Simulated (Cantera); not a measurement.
Predominance diagram of B at 1650 K against the partial pressures of O2 and N2 (log10, bar). Source: NASA polynomial tables (part measured, part estimated), evaluated in Cantera. Candidates: B(s), BN(s), B2O3(l). Only these pure phases compete in this equilibrium. 

```
log p(N2) \ log p(O2)
        columns: -20, -18.8, -17.5, -16.2, -15, -13.8, -12.5, -11.2, -10, -8.8, -7.5, -6.2, -5, -3.8, -2.5, -1.2, 0
      0  A A A A A B B B B B B B B B B B B
   -0.9  A A A A A B B B B B B B B B B B B
   -1.8  A A A A B B B B B B B B B B B B B
   -2.8  A A A A B B B B B B B B B B B B B
   -3.7  A A A B B B B B B B B B B B B B B
   -4.6  A A A B B B B B B B B B B B B B B
   -5.5  A A B B B B B B B B B B B B B B B
   -6.5  A A B B B B B B B B B B B B B B B
   -7.4  C C B B B B B B B B B B B B B B B
   -8.3  C C B B B B B B B B B B B B B B B
   -9.2  C C B B B B B B B B B B B B B B B
  -10.2  C C B B B B B B B B B B B B B B B
  -11.1  C C B B B B B B B B B B B B B B B
    -12  C C B B B B B B B B B B B B B B B
```

A: BN(s); B: B2O3(l); C: B(s).
